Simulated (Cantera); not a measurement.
An isothermal, constant-pressure homogeneous reactor starts with CH4 : H2 : CO2 : N2 = 0.01 : 1 : 0.0021 : 0.0019 (molar parts), at 1923 K and 105 Torr.

Model: GRI-Mech 3.0 (53 species, 325 reactions), integrated in Cantera. GRI-Mech 3.0 stops at C3 and has no aromatics, soot or wall deposition, so with more carbon than oxygen in the feed, carbon stays in small species such as C2H2 where larger ones or solid carbon would form.

One state of this run: x CH4 = 0.000294; x H2 = 0.987; x CO2 = 4.22e-7; x H2O = 0.000498; x O = 2.01e-10; x CH2 = 4.70e-8. x: mole fraction; the columns are a selection and need not sum to one.

**Question.** Which value of t (s) does it belong to?
(A) 0.349
(B) 5.00
(C) 0.847
(D) 0.00169

**Answer.** B, 5.00
